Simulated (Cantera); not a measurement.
An adiabatic, constant-volume homogeneous reactor starts with C2H4 : O2 : N2 = 1 : 5.88 : 26.5 (molar parts), at 1298 K and 19.0 bar.

Model: GRI-Mech 3.0 (53 species, 325 reactions), integrated in Cantera. GRI-Mech 3.0 was tuned for natural gas; its chemistry of ethylene as a main component is partial and can be far from experiment. The pressure lies above the range GRI-Mech 3.0 was tuned for (to about 10 atm).

Predict: time of steepest temperature rise; temperature at 0.700 s; equilibrium temperature; x(O2) at 0.700 s; x(H2O) at 0.700 s; x(H2O2) at 0.700 s.


- time of steepest temperature rise = 0.159 ms
- temperature at 0.700 s = 2537 K
- equilibrium temperature = 2537 K
- x(O2) at 0.700 s = 0.0781 (gas-phase equilibrium 0.0781)
- x(H2O) at 0.700 s = 0.0575 (gas-phase equilibrium 0.0575)
- x(H2O2) at 0.700 s = 7.48e-7 (gas-phase equilibrium 7.48e-7)
